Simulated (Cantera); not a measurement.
Feed: 1 mol SiO2, 1.8 mol CH4, 4.9 mol N2, 1.6 mol C, held at 1827 °C and 1.20 bar.

These are equilibrium values from Cantera (NASA tables, ideal gas, pure condensed phases), not measurements of a reactor. Candidate condensed phases: C, C6H6, C7H8, C8H18, H2O, Si, SiC, SiO2, Si2N2O, Si3N4; 151 gas species. The numbers say what is thermodynamically allowed, not how fast it happens.

Base state: N2 0.462, H2 0.337, CO 0.188, HCN 0.00846, SiO 0.00218, H 0.00165, HNC 0.000571, C2H2 (acetylene) 0.000486 (mole fractions); condensed: C(graphite) + SiC(s).

Problem. What changes in the equilibrium state with this change: C from 1.6 to 1.1 mol?

Solution. 
| species | before | after |
|---|---|---|
| N2 | 0.462 | 0.464 |
| H2 | 0.337 | 0.339 |
| CO | 0.188 | 0.183 |
| SiO | 0.00218 | 0.00733 |
| HCN | 0.00846 | 0.00458 |
| C2H2 (acetylene) | 0.000486 | 0.000142 |
| Si | 8.67e-6 | 1.61e-5 |
| HNC | 0.000571 | 0.000309 |
| C(graphite), mol | 0.340 | 0 |
| SiC(s), mol | 0.977 | 0.923 |

Problem. What changes in the equilibrium state with this change: N2 from 4.9 to 0.1 mol?

Solution. 
```
species             before     after
----------------  --------  --------
H2                   0.337     0.627
CO                   0.188     0.346
N2                   0.462    0.0164
SiO                0.00218   0.00402
HNC               0.000571  0.000147
HCN                0.00846   0.00217
CH4                4.49e-5  0.000156
H2O                6.10e-6   2.09e-5
CH3                4.29e-6   1.09e-5
C(graphite), mol     0.340     0.422
SiC(s), mol          0.977     0.977
```
